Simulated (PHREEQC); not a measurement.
Predominance of Mn at 25 °C: total Mn 0.0001 mol/kgw, in an inert sodium salt; pH is set by adding NaOH or an inert acid, and the ionic strength runs from 0.0015 to 0.14 mol/kgw over the map. No CO2 enters from the air. The second axis is pe, inside the stability field of water, with full redox equilibrium. Only these solids could form: Pyrochroite, Pyrolusite, Manganite, Hausmannite, Bixbyite.  Each point names the form that holds most of the Mn.

Equilibrium calculation in PHREEQC: ion-association model, wateq4f.dat.

Task: At pe = 6.5, how does the predominant form change with pH (grid from 1 to 13, step 1)?

Result: Mn+2 at pH 1 to 7; Hausmannite (solid) at pH 8; Bixbyite (solid) at pH 9; Pyrolusite (solid) at pH 10 to 13.

Task: At pe = -7, how does the predominant form change with pH (grid from 8 to 13, step 1)?

Result: Mn+2 at pH 8 to 9; Pyrochroite (solid) at pH 10 to 13.

Phases and species missing from the database can't appear, and slow reactions may keep a real system off this map.
